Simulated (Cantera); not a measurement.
# Reactions in the system H-N-O-V

Source: NASA polynomial tables (part measured, part estimated), evaluated in Cantera. Values are per mole of reaction as written; species without (g) are pure solids or liquids, kept so even where they would boil at 1 bar. VN, VO: taken at fixed stoichiometry.

2 VN + 2 H₂O(g) = N₂(g) + 2 VO + 2 H₂(g)

| T (K) | ΔH° (kJ) | ΔS° (J/K) | ΔG° (kJ) | log10 K |
|---|---|---|---|---|
| 1273 | 80.1 | 119.1 | -71.5 | 2.94 |
| 1423 | 83.6 | 121.7 | -89.6 | 3.29 |
| 1573 | 87.1 | 124.0 | -108.0 | 3.59 |
| 1723 | 90.6 | 126.2 | -126.8 | 3.84 |
| 1873 | 94.2 | 128.2 | -145.9 | 4.07 |

3 N₂(g) + 2 V₂O₅ = 4 VO + 6 NO(g)

```csv
T (K),ΔH° (kJ),ΔS° (J/K),ΔG° (kJ),log10 K
1273,1771.7,420.7,1236.1,-50.72
1423,1770.4,419.8,1173.0,-43.06
1573,1770.6,419.9,1110.1,-36.86
1723,1772.3,421.0,1047.0,-31.74
1873,1775.5,422.7,983.8,-27.43
```
